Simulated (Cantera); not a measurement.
# Reactions in the system H-N-O-V

Source: NASA polynomial tables (part measured, part estimated), evaluated in Cantera. Values are per mole of reaction as written; species without (g) are pure solids or liquids, kept so even where they would boil at 1 bar. VN, VO: taken at fixed stoichiometry.

2 NH₃(g) + 2 V₂O₄ = 2 VN + 3 H₂O₂(g) + 2 VO

```tsv
T (K)	ΔH° (kJ)	ΔS° (J/K)	ΔG° (kJ)	log10 K	condensed phases
300	1239.5	263.6	1160.4	-202.03	V₂O₄(s), VN(s), VO(s)
1400	1200.3	180.1	948.2	-35.38	V₂O₄(s), VN(s), VO(s)
1500	1199.1	179.3	930.2	-32.39	V₂O₄(s), VN(s), VO(s)
1600	1198.0	178.6	912.3	-29.78	V₂O₄(s), VN(s), VO(s)
1700	1197.1	178.0	894.5	-27.48	V₂O₄(s), VN(s), VO(s)
1800	1196.2	177.5	876.7	-25.44	V₂O₄(s), VN(s), VO(s)
1900	965.7	50.7	869.4	-23.90	V₂O₄(l), VN(s), VO(s)
```

3 VO₂(g) + 3 N(g) = 2 O₃(g) + 3 VN

```tsv
T (K)	ΔH° (kJ)	ΔS° (J/K)	ΔG° (kJ)	log10 K
300	-1088.0	-665.9	-888.2	154.65
1400	-1049.8	-622.4	-178.4	6.66
1500	-1044.0	-618.4	-116.4	4.05
1600	-1037.5	-614.2	-54.8	1.79
1700	-1030.5	-610.0	6.4	-0.20
1800	-1022.9	-605.6	67.2	-1.95
1900	-1014.5	-601.1	127.6	-3.51
```

2 VO₂(g) + 3 N₂(g) = 4 NO(g) + 2 VN

```json
[
 {"T (K)": "300", "ΔH° (kJ)": "396.1", "ΔS° (J/K)": "-187.7", "ΔG° (kJ)": "452.4", "log10 K": "-78.77"},
 {"T (K)": "1400", "ΔH° (kJ)": "430.3", "ΔS° (J/K)": "-143.5", "ΔG° (kJ)": "631.3", "log10 K": "-23.55"},
 {"T (K)": "1500", "ΔH° (kJ)": "434.5", "ΔS° (J/K)": "-140.7", "ΔG° (kJ)": "645.5", "log10 K": "-22.48"},
 {"T (K)": "1600", "ΔH° (kJ)": "438.9", "ΔS° (J/K)": "-137.8", "ΔG° (kJ)": "659.4", "log10 K": "-21.53"},
 {"T (K)": "1700", "ΔH° (kJ)": "443.4", "ΔS° (J/K)": "-135.1", "ΔG° (kJ)": "673.0", "log10 K": "-20.68"},
 {"T (K)": "1800", "ΔH° (kJ)": "448.1", "ΔS° (J/K)": "-132.4", "ΔG° (kJ)": "686.4", "log10 K": "-19.92"},
 {"T (K)": "1900", "ΔH° (kJ)": "453.0", "ΔS° (J/K)": "-129.7", "ΔG° (kJ)": "699.5", "log10 K": "-19.23"}
]
```
